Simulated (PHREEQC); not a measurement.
A solution holds 0.0089 mol/kgw NaH2PO4, 0.019 mol/kgw NaOH and 0.19 mol/kgw NaCl, at 25 °C. It is in equilibrium with CO2 at log p = -3.5 (atm). Otherwise closed; pH follows from the charge balance.

Equilibrium calculation in PHREEQC: ion-association model, wateq4f.dat.

No solid was allowed to form.

Task: Estimate the pH, activity of water.

Result: pH 9.00; activity of water 0.993.

Task: In which forms is P present?

Result: HPO4-2 89 %, NaHPO4- 11 %, H2PO4- 0.6 % of the P.

H3PO4, which wateq4f.dat lacks, is added to it with the constant of phreeqc.dat.
